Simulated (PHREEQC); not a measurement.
2.3 g of hydrous ferric oxide (600 m²/g; 0.2 weak and 0.005 strong sites per Fe, Dzombak-Morel constants, diffuse double layer) in 1 kg of water with 0.005 mol/kgw of an inert sodium salt and 0.17 mmol/kgw NaF, 2.3 mmol/kgw SrCl2 and 14 mmol/kgw CdCl2, at 25 °C; the pH is set by adding NaOH or the inert anion's acid. Oxygen is held at 0.21 atm. No CO2 enters from the air. Nothing may precipitate in this run.

The numbers come from PHREEQC with the ion-association model, wateq4f.dat.

```
pH    F sorbed (%)  Sr sorbed (%)  Cd sorbed (%)  surface charge σ (C/m²)  surface potential ψ (mV)
----  ------------  -------------  -------------  -----------------------  ------------------------
3             97.5            0.0            0.0                    0.344                       172
3.5           98.3            0.0            0.0                    0.319                       169
4             98.2            0.0            0.0                    0.276                       162
4.5           97.7            0.0            0.2                    0.220                       151
5             96.3            0.0            0.7                    0.165                       137
5.5           93.5            0.0            1.1                    0.118                       120
6             88.0            0.0            2.5                    0.084                       103
6.5           80.9            0.0            7.4                    0.068                        94
7             73.0            0.0           13.9                    0.068                        93
7.5           57.1            0.0           18.6                    0.070                        95
8             34.0            0.0           21.1                    0.070                        95
8.5           15.1            0.0           22.0                    0.070                        95
9              5.5            0.0           22.2                    0.068                        94
9.5            1.9            0.0           22.0                    0.062                        90
10             0.6            0.1           21.5                    0.052                        83
10.5           0.2            0.6           20.9                    0.040                        72
11             0.1            3.4           20.0                    0.028                        55
```

Along this series the solution becomes supersaturated in solids that the run did not let form, among them Cd(OH)2, CdOHCl. Complexes and solids missing from the database can't appear. The oxide is taken as insoluble; below pH 4 it would dissolve.
